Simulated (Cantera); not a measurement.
Reactions in the system Na-O-S

Cantera with NASA thermochemical tables; ideal gases at 1 bar, condensed phases pure. Values are per mole of reaction as written; species without (g) are pure solids or liquids, kept so even where they would boil at 1 bar.

6 Na + 3 S + 4 O₃(g) → 3 Na₂SO₄

```csv
T (K),ΔH° (kJ),ΔS° (J/K),ΔG° (kJ),log10 K,condensed phases
300,-4730.6,-911.3,-4457.2,776.06,"Na(s), S(s), Na₂SO₄(s)"
648,-4719.1,-907.6,-4131.0,332.99,"Na(l), S(l), Na₂SO₄(s)"
698,-4716.2,-903.2,-4085.7,305.75,"Na(l), S(l), Na₂SO₄(s)"
748,-4712.7,-898.5,-4040.7,282.17,"Na(l), S(l), Na₂SO₄(s)"
798,-4708.9,-893.5,-3995.9,261.55,"Na(l), S(l), Na₂SO₄(s)"
848,-4704.8,-888.6,-3951.3,243.39,"Na(l), S(l), Na₂SO₄(s)"
898,-4700.6,-883.7,-3907.0,227.26,"Na(l), S(l), Na₂SO₄(s)"
948,-4696.1,-878.9,-3863.0,212.84,"Na(l), S(l), Na₂SO₄(s)"
998,-4691.1,-873.7,-3819.2,199.89,"Na(l), S(l), Na₂SO₄(s)"
1048,-4685.4,-868.1,-3775.6,188.18,"Na(l), S(l), Na₂SO₄(s)"
```

3 Na₂S + 4 O₃(g) → 3 Na₂SO₄

```csv
T (K),ΔH° (kJ),ΔS° (J/K),ΔG° (kJ),log10 K
300,-3632.3,-796.1,-3393.5,590.85
648,-3588.8,-713.3,-3126.6,252.03
698,-3585.5,-708.5,-3091.0,231.31
748,-3582.1,-703.7,-3055.7,213.38
798,-3578.4,-699.0,-3020.7,197.72
848,-3574.5,-694.2,-2985.8,183.92
898,-3570.3,-689.3,-2951.2,171.66
948,-3565.8,-684.4,-2916.9,160.72
998,-3561.0,-679.5,-2882.8,150.88
1048,-3556.0,-674.6,-2849.0,142.00
```
